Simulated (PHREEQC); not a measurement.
0.074 mol of Quartz (SiO2) reacts with 1 kg of water at 80 °C by the database's rate law, with 0.95 m² per mol, salt factor 1. Oxygen is held at 0.21 atm. CO2 is held at log p = -0.5 (atm). No other solid was allowed to form.

Model: ion-association model, phreeqc.dat, run in PHREEQC.

```csv
time (s),pH,dissolved Si (mol/kgw),SI of Quartz
5.62e7,4.37,2.24e-5,-1.35
1.12e8,4.37,?,-1.06
2.25e8,4.37,?,-0.78
2.81e8,4.37,0.000102,-0.69
3.38e8,4.37,0.000120,-0.62
4.50e8,4.37,?,-0.52
5.06e8,4.37,?,-0.47
6.19e8,4.37,0.000198,-0.41
6.75e8,4.37,0.000212,-0.38
7.31e8,4.37,?,-0.35
8.44e8,4.37,?,-0.31
9.00e8,4.37,0.000260,-0.29
```

Task: Some entries are withheld; supply them.

Result: 
- 1.12e8, dissolved Si (mol/kgw): 4.38e-5
- 2.25e8, dissolved Si (mol/kgw): 8.38e-5
- 4.50e8, dissolved Si (mol/kgw): 0.000154
- 5.06e8, dissolved Si (mol/kgw): 0.000169
- 7.31e8, dissolved Si (mol/kgw): 0.000225
- 8.44e8, dissolved Si (mol/kgw): 0.000249

Species that the database lacks are ignored. Constants without temperature data keep their 25 °C values here.
